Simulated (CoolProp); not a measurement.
The fluid at 377.8 K and 0.682 MPa flows at 18 m/s in a round tube of 1 mm bore and 15 µm roughness, fully developed (64/Re and Nu = 3.66 if laminar; Colebrook and Gnielinski if turbulent). The same conditions are run with several fluids, on thermodynamics alone (safety and materials aside).

Model: reference Helmholtz-energy equation of state of each fluid (methanol: de Reuck 1993; toluene: Lemmon 2006; benzene: Thol 2012; n-dodecane: Lemmon 2004; n-nonane: Lemmon 2006), in CoolProp.

Question: Rank methanol, toluene, benzene, n-dodecane, n-nonane by Reynolds number, highest first.

Answer: methanol (59600), benzene (55400), toluene (54100), n-nonane (39100), n-dodecane (25300)

| fluid | Darcy friction factor | pressure drop (Pa/m) | heat-transfer coefficient (W/(m² K)) | mass flow (kg/h) |
|---|---|---|---|---|
| methanol | 0.0445 | 5090000 | 96300 | 35.9 |
| toluene | 0.0445 | 5670000 | 56100 | 40.0 |
| benzene | 0.0445 | 5670000 | 59600 | 40.0 |
| n-dodecane | 0.0455 | 5060000 | 36700 | 35.0 |
| n-nonane | 0.0449 | 4730000 | 45600 | 33.1 |

Transport values come from each fluid's own correlations.
